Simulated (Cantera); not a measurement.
A perfectly stirred reactor is fed with C₂H₆ : O₂ : N₂ = 0.0024 : 0.037 : 1 (molar parts), equivalence ratio 0.23, at 1.78 atm; it is held at 923 K, and followed from long to short residence time.

Computed with Cantera and GRI-Mech 3.0 (53 species, 325 reactions).

Problem. What does this change do: temperature 923 to 1275 K?

Solution. 
| quantity | before | after |
|---|---|---|
| x(C₂H₆) at τ = 2.20 s | 0.00230 | 4.56e-7 |
| x(O₂) at τ = 2.20 s | 0.0356 | 0.0275 |
| x(CO) at τ = 2.20 s | 4.60e-8 | 3.26e-5 |
| x(CO₂) at τ = 2.20 s | 3.45e-10 | 0.00457 |
| x(H₂) at τ = 2.20 s | 2.24e-7 | 5.09e-7 |
| x(C₂H₆) at τ = 61.0 ms | 0.00231 | 4.35e-6 |
| x(O₂) at τ = 61.0 ms | 0.0356 | 0.0277 |
| x(CO) at τ = 61.0 ms | 2.59e-12 | 0.000358 |
| x(CO₂) at τ = 61.0 ms | <1e-12 | 0.00421 |
| x(H₂) at τ = 61.0 ms | 1.82e-10 | 9.00e-6 |

Problem. What does this change do: temperature 923 to 973 K?

Solution. 
```
quantity                  before     after
----------------------  --------  --------
x(C₂H₆) at τ = 2.20 s    0.00230   4.93e-5
x(O₂) at τ = 2.20 s       0.0356    0.0288
x(CO) at τ = 2.20 s      4.60e-8   0.00134
x(CO₂) at τ = 2.20 s    3.45e-10   0.00282
x(H₂) at τ = 2.20 s      2.24e-7   2.69e-5
x(C₂H₆) at τ = 61.0 ms   0.00231   0.00231
x(O₂) at τ = 61.0 ms      0.0356    0.0356
x(CO) at τ = 61.0 ms    2.59e-12  2.12e-10
x(CO₂) at τ = 61.0 ms     <1e-12    <1e-12
x(H₂) at τ = 61.0 ms    1.82e-10   1.14e-8
```
